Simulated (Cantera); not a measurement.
Carbon deposition, reforming and gasification: CO + NH₃

Charge: 1 mol CO, 0.013 mol NH₃, at 9.10 bar.

Cantera equilibrium calculation (NASA polynomials, part measured and part estimated; ideal gas, pure solids and liquids). Candidate condensed phases: C, C₆H₆, C₇H₈, C₈H₁₈, H₂O; 136 gas species. Equilibrium is a limit: real reactors are often held back by kinetics, nucleation or transport.

```tsv
T (K)	log p CO	log p CO₂	log p H₂O	log p H₂	log p N₂	log p CH₄	log p HCN	log p H	n C(graphite)
625	-2.11	0.94	-0.48	-2.21	-0.94	-2.73	<-11	<-11	0.509
725	-1.11	0.93	-0.50	-1.67	-0.94	-2.63	-9.24	<-11	0.507
825	-0.37	0.92	-0.56	-1.29	-0.95	-2.62	-7.88	<-11	0.496
925	0.19	0.85	-0.67	-1.03	-0.98	-2.70	-6.85	-10.10	0.459
1025	0.58	0.69	-0.87	-0.88	-1.05	-2.89	-6.08	-8.80	0.368
1125	0.81	0.38	-1.20	-0.81	-1.14	-3.16	-5.49	-7.76	0.219
1225	0.90	-0.07	-1.59	-0.79	-1.20	-3.46	-5.00	-6.90	0.0905
1325	0.93	-0.55	-1.98	-0.78	-1.23	-3.72	-4.58	-6.17	0.0321
1425	0.94	-0.99	-2.34	-0.77	-1.23	-3.96	-4.22	-5.55	0.0119
1525	0.95	-1.38	-2.66	-0.77	-1.24	-4.17	-3.90	-5.01	0.00489
1625	0.95	-1.72	-2.94	-0.76	-1.24	-4.36	-3.62	-4.53	0.00221
```
log p: log10 of the partial pressure in bar; n: condensed amount in mol.

From 625 K to 1625 K the condensed part is C(graphite). The main C-bearing gas is CO₂ at 625 K and CO at 1625 K. The share of C in condensed phases is highest at 625 K (50.9 %) and lowest at 1625 K (0.2 %).
